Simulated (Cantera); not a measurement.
A closed system holds: 1 mol TiO2, 11 mol CO, 0.26 mol N2, equilibrated at 2575 K and 0.00170 bar.

Method: chemical equilibrium by Gibbs-energy minimisation in Cantera with the NASA 1993 tables (ideal gas, pure condensed phases). Candidate condensed phases: C, Ti, TiC, TiN, TiO, TiO2, Ti2O3, Ti3O5, Ti4O7; 27 gas species. Rates play no part.

Base state: CO 0.871, TiO2 0.0529, TiO 0.0276, N2 0.0208, CO2 0.0150, O 0.0114, O2 0.000515, NO 0.000210 (mole fractions); condensed: gas only.

Q: What changes in the equilibrium state with this change: temperature from 2575 K to 1775 K?

A: 
| species | before | after |
|---|---|---|
| CO | 0.871 | 0.955 |
| N2 | 0.0208 | 0.0231 |
| CO2 | 0.0150 | 0.0222 |
| TiO2 | 0.0529 | 1.21e-6 |
| TiO | 0.0276 | 8.25e-8 |
| O | 0.0114 | 2.07e-7 |
| O2 | 0.000515 | 7.97e-9 |
| Ti | 5.37e-5 | <1e-9 |
| Ti4O7(s), mol | 0 | 0.250 |
Condensed phases not in the tables: Magnéli phases beyond Ti4O7.

Q: What changes in the equilibrium state with this change: pressure from 0.00170 bar to 0.133 bar?

A: 
```
species          before     after
-------------  --------  --------
CO                0.871     0.946
CO2              0.0150    0.0290
N2               0.0208    0.0230
TiO2             0.0529   0.00117
TiO              0.0276  0.000342
O                0.0114  0.000259
Ti              5.37e-5   3.74e-7
O2             0.000515   2.08e-5
Ti3O5(l), mol         0     0.328
```
